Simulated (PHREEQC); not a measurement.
Part of a PHREEQC output (ion-association model, phreeqc.dat) (species under 1e-09 mol/kgw left out):

```
Initial solution 1.

-----------------------------Solution composition------------------------------

	Elements           Molality       Moles

	C(4)              1.200e-03   1.200e-03
	F                 1.500e-04   1.500e-04
	K                 1.200e-03   1.200e-03
	Na                1.500e-04   1.500e-04

----------------------------Description of solution----------------------------

                                       pH  =   8.271      Charge balance
                                       pe  =   4.000
    Specific Conductance (µS/cm,  25°C)  = 153
                        Density (g/cm³)  =   0.99713
                               Volume (L)  =   1.00301
                        Activity of water  =   1.000
                 Ionic strength (mol/kgw)  =   1.361e-03
                       Mass of water (kg)  =   1.000e+00
                 Total alkalinity (eq/kg)  =   1.200e-03
                       Total CO2 (mol/kg)  =   1.200e-03
                       Temperature (°C)  =  25.00
                  Electrical balance (eq)  =   2.513e-17
 Percent error, 100*(Cat-|An|)/(Cat+|An|)  =   0.00
                               Iterations  =   6
                                  Total H  = 1.110136e+02
                                  Total O  = 5.550981e+01

----------------------------Distribution of species----------------------------

                                               Log       Log       Log    mole V
   Species          Molality    Activity  Molality  Activity     Gamma  cm³/mol

   OH-             1.968e-06   1.887e-06    -5.706    -5.724    -0.018     -4.10
   H+              5.576e-09   5.362e-09    -8.254    -8.271    -0.017      0.00
   H2O             5.551e+01   1.000e+00     1.744    -0.000     0.000     18.07
C(4)          1.200e-03
   HCO3-           1.175e-03   1.128e-03    -2.930    -2.948    -0.018     24.69
   CO2             1.359e-05   1.360e-05    -4.867    -4.866     0.000     34.43
   CO3-2           1.161e-05   9.864e-06    -4.935    -5.006    -0.071     -5.25
   NaHCO3          9.120e-08   9.123e-08    -7.040    -7.040     0.000      1.80
   NaCO3-          2.753e-08   2.642e-08    -7.560    -7.578    -0.018     -1.02
F             1.500e-04
   F-              1.500e-04   1.439e-04    -3.824    -3.842    -0.018     -1.31
   NaF             1.191e-08   1.191e-08    -7.924    -7.924     0.000      7.26
   HF              1.157e-09   1.157e-09    -8.937    -8.937     0.000     12.50
K             1.200e-03
   K+              1.200e-03   1.151e-03    -2.921    -2.939    -0.018      9.01
Na            1.500e-04
   Na+             1.499e-04   1.438e-04    -3.824    -3.842    -0.018     -1.47
   NaHCO3          9.120e-08   9.123e-08    -7.040    -7.040     0.000      1.80
   NaCO3-          2.753e-08   2.642e-08    -7.560    -7.578    -0.018     -1.02
   NaF             1.191e-08   1.191e-08    -7.924    -7.924     0.000      7.26

------------------------------Saturation indices-------------------------------

  Phase               SI** log IAP   log K(298 K,   1 atm)

  CO2(g)           -3.40     -4.87   -1.47  CO2
  H2(g)           -24.59    -27.69   -3.10  H2
  H2O(g)           -1.50     -0.00    1.50  H2O
  O2(g)           -34.11    -37.00   -2.89  O2

**For a gas, SI = log10(fugacity). Fugacity = pressure * phi / 1 atm.
  For ideal gases, phi = 1.
```

Question: What share of the C does its main species hold, and what mean charge does dissolved C carry?

Answer: HCO3- holds 98 % of the C; over all its species the charge per C is -1.00.

This is a speciation only: nothing precipitates in the calculation. Rows of some solids may be left out of the saturation table. The pe isn't typed and stays at its default of 4, so the indices of metals, sulfur and redox gases mean little.
